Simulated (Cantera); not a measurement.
Input (Python, Cantera):

```python
import numpy as np
import cantera as ct

gas = ct.Solution("gri30.yaml")
gas.TPX = 1175, 600000, {'C2H6': 0.0055, 'O2': 0.003, 'N2': 1}
inlet = ct.Reservoir(gas, clone=True)

reactor = ct.IdealGasConstPressureReactor(gas, energy="off", clone=False)
exhaust = ct.Reservoir(gas, clone=True)
tau = [12, 4.9, 2, 0.82, 0.33, 0.14, 0.056, 0.023, 0.0094, 0.0038][0]
for a, b in ((inlet, reactor), (reactor, exhaust)):
    ct.MassFlowController(a, b, mdot=lambda t: reactor.mass / tau)
net = ct.ReactorNet([reactor])
show = ['C2H6', 'O2', 'CO', 'CH2CO', 'C2H2', 'C2H4']

rows = []
print(f"{'tau/s':>10s}{'T/K':>9s}" + "".join(f"{s:>11s}" for s in show))
for tau in [12, 4.9, 2, 0.82, 0.33, 0.14, 0.056, 0.023, 0.0094, 0.0038]:
    net.initial_time = 0.0
    net.advance(30 * tau)
    before = gas.X
    net.advance(40 * tau)
    drift = np.max(np.abs(gas.X - before) / (gas.X + 1e-9))
    rows.append([gas.T, *gas[show].X, drift])
    print(f"{tau:10.3e}{gas.T:9.1f}" + "".join(f"{x:11.3e}" for x in gas[show].X))
```

Output:

```
     tau/s      T/K       C2H6         O2         CO      CH2CO       C2H2       C2H4
 1.200e+01   1175.0  4.699e-05  3.281e-05  3.907e-03  1.311e-05  1.090e-03  1.093e-03
 4.900e+00   1175.0  7.061e-05  5.191e-05  3.904e-03  2.043e-05  1.052e-03  1.185e-03
 2.000e+00   1175.0  1.081e-04  8.240e-05  3.863e-03  3.101e-05  9.866e-04  1.302e-03
 8.200e-01   1175.0  1.682e-04  1.312e-04  3.765e-03  4.553e-05  8.904e-04  1.455e-03
 3.300e-01   1175.0  2.680e-04  2.133e-04  3.580e-03  6.483e-05  7.568e-04  1.658e-03
 1.400e-01   1175.0  4.203e-04  3.420e-04  3.295e-03  8.654e-05  6.022e-04  1.892e-03
 5.600e-02   1175.0  6.850e-04  5.754e-04  2.830e-03  1.110e-04  4.234e-04  2.159e-03
 2.300e-02   1175.0  1.104e-03  9.523e-04  2.180e-03  1.292e-04  2.622e-04  2.374e-03
 9.400e-03   1175.0  1.792e-03  1.520e-03  1.346e-03  1.257e-04  1.327e-04  2.410e-03
 3.800e-03   1175.0  2.957e-03  2.238e-03  4.909e-04  7.607e-05  4.269e-05  1.971e-03
```

Detailed kinetics in Cantera: GRI-Mech 3.0 (53 species, 325 reactions). GRI-Mech 3.0 stops at C3 and has no aromatics, soot or wall deposition, so with more carbon than oxygen in the feed, carbon stays in small species such as C2H2 where larger ones or solid carbon would form.
